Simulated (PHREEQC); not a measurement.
Synthetic water in mmol/kgw, 25 °C, pH 6.52, pe 11.1:

```csv
constituent,mmol/kgw
Na,567
K,3.03
Ca,11.2
Mg,9.89
Cl,441
S(6),78.9
Alkalinity (meq/kgw),0.0175
Sr,1.36
```

Valence states are taken as typed.

Model: ion-association model, phreeqc.dat, run in PHREEQC.

Each row changes one thing in this solution. This is a speciation only: nothing precipitates in the calculation.

```json
[
 {"case": "as made", "ionic strength (mol/kgw)": "0.631", "SO4-2 (mol/kgw)": "0.0470", "NaSO4- (mol/kgw)": "0.0252", "Ca+2 (mol/kgw)": "0.00836", "Mg+2 (mol/kgw)": "0.00653", "MgSO4 (mol/kgw)": "0.00336", "SI of Gypsum (CaSO4:2H2O)": "-0.17", "SI of Celestite (SrSO4)": "+0.99"},
 {"case": "temperature from 25 to 40 °C at the same typed pH", "ionic strength (mol/kgw)": "0.627", "SO4-2 (mol/kgw)": "0.0457", "NaSO4- (mol/kgw)": "0.0258", "Ca+2 (mol/kgw)": "0.00834", "Mg+2 (mol/kgw)": "0.00591", "MgSO4 (mol/kgw)": "0.00398", "SI of Gypsum (CaSO4:2H2O)": "-0.20", "SI of Celestite (SrSO4)": "+1.03"},
 {"case": "pH from 6.52 to 7.02 at the same alkalinity", "ionic strength (mol/kgw)": "0.631", "SO4-2 (mol/kgw)": "0.0470", "NaSO4- (mol/kgw)": "0.0252", "Ca+2 (mol/kgw)": "0.00836", "Mg+2 (mol/kgw)": "0.00653", "MgSO4 (mol/kgw)": "0.00336", "SI of Gypsum (CaSO4:2H2O)": "-0.17", "SI of Celestite (SrSO4)": "+0.99"},
 {"case": "pH from 6.52 to 7.52 at the same alkalinity", "ionic strength (mol/kgw)": "0.631", "SO4-2 (mol/kgw)": "0.0470", "NaSO4- (mol/kgw)": "0.0252", "Ca+2 (mol/kgw)": "0.00836", "Mg+2 (mol/kgw)": "0.00653", "MgSO4 (mol/kgw)": "0.00336", "SI of Gypsum (CaSO4:2H2O)": "-0.17", "SI of Celestite (SrSO4)": "+0.99"}
]
```

Some of these states are supersaturated (in Celestite, for instance). At this temperature some constants are extrapolated from 25 °C, and those without enthalpy data are left unchanged.
